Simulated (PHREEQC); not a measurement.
PHREEQC input (ion-association model, wateq4f.dat):

```
SOLUTION 1
  temp 93
  units mol/kgw
  pH 7 charge
  F 0.075258
  Si 4.3e-05
  As(5) 0.0019
END
```

Output (species under 1e-08 mol/kgw left out):

```
Initial solution 1.

-----------------------------Solution composition------------------------------

	Elements           Molality       Moles

	As(5)             1.900e-03   1.900e-03
	F                 7.526e-02   7.526e-02
	Si                4.300e-05   4.300e-05

----------------------------Description of solution----------------------------

                                       pH  =   2.363      Charge balance
                                       pe  =   4.000
                        Activity of water  =   0.999
                 Ionic strength (mol/kgw)  =   4.721e-03
                       Mass of water (kg)  =   1.000e+00
                 Total alkalinity (eq/kg)  =  -7.716e-02
                       Temperature (°C)  =  93.00
                  Electrical balance (eq)  =  -1.141e-13
 Percent error, 100*(Cat-|An|)/(Cat+|An|)  =  -0.00
                               Iterations  =  16
                                  Total H  = 1.110932e+02
                                  Total O  = 5.551382e+01

----------------------------Distribution of species----------------------------

                                               Log       Log       Log    mole V
   Species          Molality    Activity  Molality  Activity     Gamma  cm³/mol

   H+              4.678e-03   4.331e-03    -2.330    -2.363    -0.033      0.00
   H2O             5.551e+01   9.986e-01     1.744    -0.001     0.000     18.70
As(5)         1.900e-03
   H3AsO4          1.090e-03   1.091e-03    -2.963    -2.962     0.000     (0)
   H2AsO4-         8.100e-04   7.437e-04    -3.092    -3.129    -0.037     (0)
   HAsO4-2         2.128e-08   1.512e-08    -7.672    -7.820    -0.148     (0)
F             7.526e-02
   HF              6.878e-02   6.885e-02    -1.163    -1.162     0.000     (0)
   F-              2.952e-03   2.708e-03    -2.530    -2.567    -0.037     (0)
   HF2-            8.295e-04   7.610e-04    -3.081    -3.119    -0.037     (0)
   H2F2            8.055e-04   8.064e-04    -3.094    -3.093     0.000     (0)
   SiF6-2          4.298e-05   3.077e-05    -4.367    -4.512    -0.145     (0)
Si            4.300e-05
   SiF6-2          4.298e-05   3.077e-05    -4.367    -4.512    -0.145     (0)
   H4SiO4          2.378e-08   2.381e-08    -7.624    -7.623     0.000     (0)

------------------------------Saturation indices-------------------------------

  Phase               SI** log IAP   log K(366 K,   1 atm)

  As2O5(cr)       -13.12     -5.92    7.20  As2O5
  Chalcedony       -4.71     -7.62   -2.91  SiO2
  Cristobalite     -4.78     -7.62   -2.84  SiO2
  H2(g)           -12.73    -16.12   -3.39  H2
  H2O(g)           -0.08     -0.00    0.08  H2O
  O2(g)           -39.16    -42.28   -3.11  O2
  Quartz           -4.46     -7.62   -3.17  SiO2
  Silicagel        -5.21     -7.62   -2.41  SiO2
  SiO2(a)          -5.37     -7.62   -2.26  SiO2

**For a gas, SI = log10(fugacity). Fugacity = pressure * phi / 1 atm.
  For ideal gases, phi = 1.
```

Precipitation was switched off in this run. Complexes and solids missing from the database can't appear. Away from 25 °C the constants follow the database's enthalpies or fits; those with neither stay at their 25 °C values. SiF6-2 is the database's only silicon fluoride. Rows of some solids may be left out of the saturation table. The pe isn't typed and stays at its default of 4, so the indices of metals, sulfur and redox gases mean little. Solids whose constants lack an enthalpy keep their 25 °C log K in the table.
